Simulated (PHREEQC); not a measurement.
0.19 g of hydrous ferric oxide (600 m²/g; 0.2 weak and 0.005 strong sites per Fe, Dzombak-Morel constants, diffuse double layer) in 1 kg of water with 0.1 mol/kgw of an inert sodium salt and 0.011 mmol/kgw PbCl2, at 25 °C; the pH is set by adding NaOH or the inert anion's acid. Oxygen is held at 0.21 atm. CO2 from the air is kept out. Nothing may precipitate in this run.

Base run: PHREEQC, ion-association model, wateq4f.dat. Each further column changes one thing. The table gives surface potential ψ (mV).

| pH | base | background salt from 0.1 to 0.01 mol/kgw | oxide from 0.19 to 0.95 g/kgw | 0.0007 mol/kgw NaAsO2 added |
|---|---|---|---|---|
| 3 | 153 | 203 | 152 | 123 |
| 4.33 | 142 | 176 | 141 | 86 |
| 5 | 127 | 153 | 126 | 65 |
| 6.33 | 82 | 97 | 81 | 29 |
| 7.67 | 24 | 27 | 22 | 14 |
| 9 | -40 | -46 | -42 | -1 |
| 9.67 | -70 | -81 | -71 | -30 |
| 11 | -118 | -141 | -119 | -106 |

The oxide is taken as insoluble; below pH 4 it would dissolve.
